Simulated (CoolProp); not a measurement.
A single-stage vapour-compression cycle with the fluid: evaporating at 325.15 K (dew point), condensing at 392.15 K (bubble point), superheat 2 K, subcooling 0 K, compressor efficiency 0.65, no pressure losses. The same conditions are run with several fluids, on thermodynamics alone (safety and materials aside).

Computed with CoolProp (reference Helmholtz-energy equation of state of each fluid (n-heptane: Span 2003; sulfur dioxide: Gao 2016; cis-2-butene: Lemmon 2005; ethanol: Schroeder 2014; R1234ze(Z): Akasaka 2019)).

Task: Rank n-heptane, sulfur dioxide, cis-2-butene, ethanol, R1234ze(Z) by cooling COP, highest first.

Result: ethanol (2.63), sulfur dioxide (2.21), n-heptane (2.10), cis-2-butene (1.97), R1234ze(Z) (1.82)

```csv
fluid,pressure ratio,discharge temperature (K),refrigerating effect (kJ/kg),volumetric capacity (kJ/m³)
n-heptane,8.74,392.1,184,141
sulfur dioxide,4.54,488.7,221,5230
cis-2-butene,4.33,404.7,188,2050
ethanol,12.8,479.3,689,383
R1234ze(Z),4.80,403.5,88.2,1750
```

The compression ends wet for: n-heptane.
